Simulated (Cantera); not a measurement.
Predominance diagram of B at 552 °C against the partial pressures of O2 and N2 (log10, bar). Cantera with NASA thermochemical tables; ideal gases at 1 bar, condensed phases pure. Candidates: B(s), BN(s), B2O3(l). Only these pure phases compete in this equilibrium. 

Task: Which phase is stable at these pairs, and which metal-bearing vapour leads over it? (-29.4, -10.5); (-30.9, -8.4); (-27.8, -18.9); (-18.5, 0); (-17, -6.3); (-27.8, -10.5); (-18.5, -14.7)

Result: 
```
log p(O2)  log p(N2)    phase  chief vapour  log p (bar)
---------  ---------  -------  ------------  -----------
-29.4          -10.5  B2O3(l)          B2O3        -15.9
-30.9           -8.4  B2O3(l)          B2O3        -15.9
-27.8          -18.9  B2O3(l)          B2O3        -15.9
-18.5              0  B2O3(l)          B2O3        -15.9
-17             -6.3  B2O3(l)          B2O3        -15.9
-27.8          -10.5  B2O3(l)          B2O3        -15.9
-18.5          -14.7  B2O3(l)          B2O3        -15.9
```
